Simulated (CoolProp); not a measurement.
The fluid at 492.99 K and 0.0435 MPa is compressed adiabatically to 0.174 MPa with isentropic efficiency 0.7. The same conditions are run with several fluids, on thermodynamics alone (safety and materials aside).

Computed with CoolProp (reference Helmholtz-energy equation of state of each fluid (octamethylcyclotetrasiloxane (D4): Thol 2015; n-dodecane: Lemmon 2004; propane: Lemmon 2009; n-butane: Bücker 2006; neopentane: Lemmon 2006)).

```
fluid                              work (kJ/kg)  final temperature (K)  final density (kg/m³)
---------------------------------  ------------  ---------------------  ---------------------
octamethylcyclotetrasiloxane (D4)          26.4                  509.5                   13.3
n-dodecane                                 45.4                  514.0                   7.76
propane                                     193                  566.1                   1.64
n-butane                                    145                  548.4                   2.23
neopentane                                  115                  537.1                   2.84
```
